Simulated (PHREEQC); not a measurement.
Predominance of Mn at 25 °C: total Mn 1e-07 mol/kgw, C(4) 0.00048, in an inert sodium salt; pH is set by adding NaOH or an inert acid, and the ionic strength runs from 0.0024 to 0.14 mol/kgw over the map. No CO2 enters from the air. The second axis is pe, inside the stability field of water, with full redox equilibrium; C(-4) is shut off. Solids allowed: Rhodochrosite, Pyrochroite, Pyrolusite, Manganite, Hausmannite, Bixbyite. Others were left out.  Each point names the form that holds most of the Mn.

Computed with PHREEQC (ion-association model, wateq4f.dat).

Question: Which form predominates at each of these points? (1) pH 10, pe -4 (Eh -0.24 V); (2) pH 12, pe 0.5 (Eh 0.03 V); (3) pH 13, pe 6.5 (Eh 0.38 V); (4) pH 13, pe -1 (Eh -0.06 V).

Answer: (1) MnCO3 (aq); (2) Hausmannite (solid); (3) Pyrolusite (solid); (4) Hausmannite (solid).

Phases and species missing from the database can't appear, and slow reactions may keep a real system off this map.
